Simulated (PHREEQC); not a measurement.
Alkaline etch or developer: an equilibrium model

Solution (25 °C): 11 mmol/kgw NH3, 0.32 mmol/kgw H4SiO4 and 0.052 mmol/kgw K2CO3. Closed to the air; pH follows from the charge balance.

All values are PHREEQC results (ion-association model, phreeqc.dat), not measurements.

Task: Give the saturation index SI = log(IAP/K) of SiO2(a) (SiO2), Quartz (SiO2), Chalcedony (SiO2), before anything precipitates. Which could form?

Result: SiO2(a) -1.56; Quartz -0.29; Chalcedony -0.72. All of them are undersaturated. (pH 10.51.)

A positive SI says that a solid can form, not how fast.
